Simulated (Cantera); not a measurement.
Input: 1 mol SiC, 0.31 mol CO2, 9.9 mol N2, equilibrated at 1598.15 K and 13.3 mbar.

Cantera equilibrium calculation (NASA polynomials, part measured and part estimated; ideal gas, pure solids and liquids). Candidate condensed phases: C, Si, SiC, SiO2, Si2N2O, Si3N4; 34 gas species. Mutual solubility and eutectic melting of coexisting phases are not modelled. Rates play no part.

Task: What is the equilibrium state?

Result: 
| Property | Value |
|---|---|
| x(N2) | 0.950 |
| x(CO) | 0.0498 |
| x(SiO) | 0.000633 |
| n(SiC(s)) | 0.796 mol |
| n(Si2N2O(s)) | 0.0990 mol |
| gas amount | 10.32 mol |
| log10 activity of C(graphite) (absent) | -0.32 |
| log10 activity of Si(s) (absent) | -1.66 |
